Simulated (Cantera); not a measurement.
Feed: 1 mol SiC, 0.92 mol CO2, 24 mol N2, equilibrated at 2.90e-5 bar.

Method: chemical equilibrium by Gibbs-energy minimisation in Cantera with the NASA 1993 tables (ideal gas, pure condensed phases). Candidate condensed phases: C, Si, SiC, SiO2, Si2N2O, Si3N4; 34 gas species. N2 is the only nitrogen source here; it is nearly inert below about 1500 K, so the nitride shown seldom forms there in practice. Mutual solubility and eutectic melting of coexisting phases are not modelled. Kinetics and transport are ignored.

Problem. What share of the Si ends up in condensed phases as a function of T (K), at 975, 1075, 1175, 1275, 1375, 1475, 1575, 1675, 1775, 1875?

Solution. 
```json
[
 {"T (K)": "975", "Si condensed (%)": "100.0", "as": "Si2N2O(s)"},
 {"T (K)": "1075", "Si condensed (%)": "100.0", "as": "Si2N2O(s)"},
 {"T (K)": "1175", "Si condensed (%)": "100.0", "as": "Si2N2O(s)"},
 {"T (K)": "1275", "Si condensed (%)": "99.7", "as": "SiC(s) + Si2N2O(s)"},
 {"T (K)": "1375", "Si condensed (%)": "90.2", "as": "SiC(s) + Si2N2O(s)"},
 {"T (K)": "1475", "Si condensed (%)": "54.0", "as": "SiC(s)"},
 {"T (K)": "1575", "Si condensed (%)": "53.7", "as": "SiC(s)"},
 {"T (K)": "1675", "Si condensed (%)": "51.6", "as": "SiC(s)"},
 {"T (K)": "1775", "Si condensed (%)": "39.9", "as": "SiC(s)"},
 {"T (K)": "1875", "Si condensed (%)": "14.8", "as": "SiC(s)"}
]
```
